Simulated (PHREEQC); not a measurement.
0.028 g of hydrous ferric oxide (600 m²/g; 0.2 weak and 0.005 strong sites per Fe, Dzombak-Morel constants, diffuse double layer) in 1 kg of water with 0.001 mol/kgw of an inert sodium salt and 1.3e-06 mol/kgw Na2SO4, 3.2e-05 mol/kgw NaH2PO4 and 5.9e-07 mol/kgw NaAsO2, at 25 °C; the pH is set by adding NaOH or the inert anion's acid. The system is closed to oxygen. CO2 from the air is kept out. No solid was allowed to form.

Base run: PHREEQC, ion-association model, wateq4f.dat. Each further column changes one thing. The table gives As sorbed (%).

| pH | base | no electrostatic term (-no_edl) | background salt from 0.001 to 0.0001 mol/kgw | oxide from 0.028 to 0.14 g/kgw |
|---|---|---|---|---|
| 4 | 39.0 | 0.6 | 43.0 | 97.5 |
| 4.75 | 48.1 | 3.2 | 50.2 | 97.9 |
| 5.88 | 57.2 | 28.5 | 57.6 | 98.0 |
| 6.62 | 66.8 | 62.3 | 66.6 | 98.1 |
| 7.38 | 79.0 | 82.5 | 78.7 | 98.1 |
| 8.12 | 87.2 | 86.2 | 87.1 | 98.0 |
| 9.25 | 83.8 | 58.8 | 84.0 | 96.3 |
| 10 | 59.5 | 12.8 | 60.0 | 88.0 |

H3PO4, which wateq4f.dat lacks, is added to it with the constant of phreeqc.dat.
